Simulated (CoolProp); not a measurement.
The fluid at 293.15 K and 0.0152 MPa is compressed adiabatically to 0.0498 MPa with isentropic efficiency 0.7. The same conditions are run with several fluids, on thermodynamics alone (safety and materials aside).

Model: reference Helmholtz-energy equation of state of each fluid (isohexane: Lemmon 2006; cyclopentane: Gedanitz 2015; 1-butene: Lemmon 2005; R13: Platzer 1990; R113: Marx 1992), in CoolProp. The equations of Platzer and Polt are older, rougher fits.

```json
[
 {"fluid": "isohexane", "work (kJ/kg)": "(withheld)", "final temperature (K)": "322.9", "final density (kg/m³)": "(withheld)"},
 {"fluid": "cyclopentane", "work (kJ/kg)": "61.8", "final temperature (K)": "342.1", "final density (kg/m³)": "1.25"},
 {"fluid": "1-butene", "work (kJ/kg)": "(withheld)", "final temperature (K)": "342.3", "final density (kg/m³)": "0.990"},
 {"fluid": "R13", "work (kJ/kg)": "(withheld)", "final temperature (K)": "356.7", "final density (kg/m³)": "1.76"},
 {"fluid": "R113", "work (kJ/kg)": "22.7", "final temperature (K)": "328.2", "final density (kg/m³)": "3.48"}
]
```

Question: Some entries are withheld; supply them.

Answer: 
- isohexane, work (kJ/kg): 48.8
- isohexane, final density (kg/m³): 1.64
- 1-butene, work (kJ/kg): 77.5
- R13, work (kJ/kg): 42.5
